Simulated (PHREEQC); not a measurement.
Predominance of As at 25 °C: total As 1e-06 mol/kgw, in an inert sodium salt; pH is set by adding NaOH or an inert acid, and the ionic strength runs from 0.0010 to 0.14 mol/kgw over the map. No CO2 enters from the air. The second axis is pe, inside the stability field of water, with full redox equilibrium. Only these solids could form: Arsenolite, As_native.  Each point names the form that holds most of the As.

Model: ion-association model, wateq4f.dat, run in PHREEQC.

Q: Which form predominates at each of these points? (1) pH 1, pe 17 (Eh 1.01 V); (2) pH 13, pe -5.5 (Eh -0.33 V); (3) pH 6, pe -1 (Eh -0.06 V); (4) pH 13, pe 2 (Eh 0.12 V).

A: (1) H3AsO4 (aq); (2) AsO4-3; (3) H3AsO3 (aq); (4) AsO4-3.

Phases and species missing from the database can't appear, and slow reactions may keep a real system off this map.
